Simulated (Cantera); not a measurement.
A perfectly stirred reactor is fed with 0.348 % C2H6, 0.219 % O2, 99.4 % N2, equivalence ratio 5.6, at 3.30 bar; it is held at 1350 K, and followed from long to short residence time.

Cantera simulation using GRI-Mech 3.0 (53 species, 325 reactions); the numbers are that mechanism's predictions, not measurements. GRI-Mech 3.0 stops at C3 and has no aromatics, soot or wall deposition, so with more carbon than oxygen in the feed, carbon stays in small species such as C2H2 where larger ones or solid carbon would form.

Problem. Predict: x(C2H6) at τ = 1.10 s; x(O2) at τ = 1.10 s; x(OH) at τ = 1.10 s; x(H2O) at τ = 1.10 s; x(CH2O) at τ = 1.10 s; x(C2H6) at τ = 14.0 ms; x(O2) at τ = 14.0 ms; x(OH) at τ = 14.0 ms; x(H2O) at τ = 14.0 ms; x(CH2O) at τ = 14.0 ms.

Solution. 
```json
{
  "x(C2H6) at τ = 1.10 s": "2.29e-5",
  "x(O2) at τ = 1.10 s": "0.000127",
  "x(OH) at τ = 1.10 s": "7.16e-9",
  "x(H2O) at τ = 1.10 s": "0.00172",
  "x(CH2O) at τ = 1.10 s": "7.48e-7",
  "x(C2H6) at τ = 14.0 ms": "0.000249",
  "x(O2) at τ = 14.0 ms": "0.000714",
  "x(OH) at τ = 14.0 ms": "1.50e-7",
  "x(H2O) at τ = 14.0 ms": "0.00118",
  "x(CH2O) at τ = 14.0 ms": "7.05e-6"
}
```
